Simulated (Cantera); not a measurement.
Cantera run, input and output.

```python
import numpy as np
import cantera as ct

gas = ct.Solution("gri30.yaml")
gas.TPX = 525, 100000, {'C2H6': 1, 'O2': 2.5, 'N2': 12.2}
flame = ct.FreeFlame(gas, width=0.04)
flame.set_refine_criteria(ratio=3, slope=0.08, curve=0.16)
flame.transport_model = "unity-Lewis-number"
flame.solve(loglevel=0, auto=True)
z, T = flame.grid, flame.T
thick = (T[-1] - T[0]) / np.gradient(T, z).max()
show = ['C2H6', 'O2', 'H', 'NO2', 'OH', 'CO2']
print(f"laminar burning velocity  {flame.velocity[0] * 100:.3f} cm/s")
print(f"burnt temperature         {T[-1]:.1f} K")
print(f"thermal thickness         {thick * 1e3:.4f} mm")
print(f"grid points               {len(z)}")
z0 = z[flame.heat_release_rate.argmax()]
print(f"{'z/mm':>9s}{'T/K':>9s}{'u/(m/s)':>9s}" + "".join(f"{s:>11s}" for s in show))
rows = []
for k in (-3, -2, -1.5, -1, -0.5, -0.25, 0, 0.25, 0.5, 1, 2, 4, 8):
    zz = z0 + k * thick
    rows.append([k * thick, np.interp(zz, z, T), np.interp(zz, z, flame.velocity),
                 *(np.interp(zz, z, flame.X[gas.species_index(s)]) for s in show)])
    print(f"{rows[-1][0] * 1e3:9.3f}{rows[-1][1]:9.1f}{rows[-1][2]:9.3f}" + "".join(f"{x:11.3e}" for x in rows[-1][3:]))
```

It prints:

```
laminar burning velocity  31.798 cm/s
burnt temperature         1964.7 K
thermal thickness         0.7260 mm
grid points               154
     z/mm      T/K  u/(m/s)       C2H6         O2          H        NO2         OH        CO2
   -2.178    527.0    0.319  6.358e-02  1.590e-01  1.069e-16  4.462e-08  8.614e-14  4.736e-05
   -1.452    536.9    0.325  6.298e-02  1.579e-01  1.645e-14  2.672e-07  3.315e-12  2.858e-04
   -1.089    562.0    0.341  6.148e-02  1.550e-01  4.569e-13  8.130e-07  3.401e-11  8.883e-04
   -0.726    683.1    0.419  5.412e-02  1.410e-01  4.480e-10  3.152e-06  1.308e-09  3.844e-03
   -0.363   1099.6    0.697  2.793e-02  9.101e-02  7.357e-06  4.411e-06  3.685e-06  1.440e-02
   -0.182   1441.4    0.940  8.637e-03  5.054e-02  1.942e-04  5.803e-07  5.856e-05  2.344e-02
    0.000   1756.2    1.168  2.289e-04  1.542e-02  2.815e-03  5.625e-09  7.067e-04  3.334e-02
    0.182   1877.1    1.252  2.552e-07  2.755e-03  6.333e-03  8.926e-10  1.607e-03  4.048e-02
    0.363   1904.4    1.270  1.443e-09  6.227e-04  6.652e-03  7.270e-10  1.647e-03  4.381e-02
    0.726   1921.4    1.280  3.506e-12  1.739e-04  5.483e-03  6.693e-10  1.344e-03  4.562e-02
    1.452   1936.1    1.288  5.508e-15  7.842e-05  3.831e-03  5.852e-10  9.590e-04  4.585e-02
    2.904   1948.5    1.295  2.751e-17  2.935e-05  2.325e-03  4.708e-10  5.971e-04  4.566e-02
    5.808   1956.8    1.300  6.550e-19  9.162e-06  1.291e-03  3.750e-10  3.372e-04  4.550e-02
```

Detailed kinetics in Cantera: GRI-Mech 3.0 (53 species, 325 reactions). Unity Lewis numbers drop preferential diffusion, which matters most where H2 and H carry the flame. Burning velocities carry a grid error of a few per cent, more on coarse grids.
